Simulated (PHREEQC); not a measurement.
Dissolve 0.0094 mol/kgw HF, 0.0007 mol/kgw NH4F and 0.0032 mol/kgw (NH4)2SiF6 at 25 °C. Closed to the air; pH follows from the charge balance.

The numbers come from PHREEQC with the ion-association model, phreeqc.dat.

**Question.** Give the saturation index SI = log(IAP/K) of SiO2(a) (SiO2), Quartz (SiO2), Chalcedony (SiO2), before anything precipitates. Which could form?

**Answer.** SiO2(a) -3.67; Quartz -2.40; Chalcedony -2.83. All of them are undersaturated. (pH 2.71.)

SiF6-2 is the database's only silicon fluoride.

A positive SI says that a solid can form, not how fast.
